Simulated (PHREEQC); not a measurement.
Consider water at 75 °C with 0.00136 mol MnSO4, 0.0034 mol H3AsO4 and 0.00074 mol NaHCO3 per kg of water. Closed to the air; pH follows from the charge balance.

The numbers come from PHREEQC with the ion-association model, wateq4f.dat.

This is a speciation only: nothing precipitates in the calculation.

**Question.** Order these S species by the share of S that they hold, largest first: NaSO4-, HSO4-, SO4-2, MnSO4.

**Answer.** SO4-2 (63 %), HSO4- (22 %), MnSO4 (14 %), NaSO4- (0.21 %)

The pH is 2.88 and the ionic strength 0.00655 mol/kgw. Complexes and solids missing from the database can't appear. At this temperature some constants are extrapolated from 25 °C, and those without enthalpy data are left unchanged. The database has no arsenate complexes of Mn.
